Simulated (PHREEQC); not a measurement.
# Polishing slurry liquid (model solution)

Consider water at 20 °C with 0.099 mol/kgw H2SO4, 0.00024 mol/kgw Fe(NO3)3 and 0.00047 mol/kgw KH2PO4. Closed to the air; pH follows from the charge balance.

The numbers come from PHREEQC with the ion-association model, wateq4f.dat.

Task: Give the saturation index SI = log(IAP/K) of Strengite (FePO4:2H2O), Hematite (Fe2O3), Goethite (FeOOH), before anything precipitates. Which could form?

Result: Strengite -1.61; Hematite -2.08; Goethite -2.03. All of them are undersaturated. (pH 1.01.)

H3PO4, which wateq4f.dat lacks, is added to it with the constant of phreeqc.dat.

A positive SI says that a solid can form, not how fast.
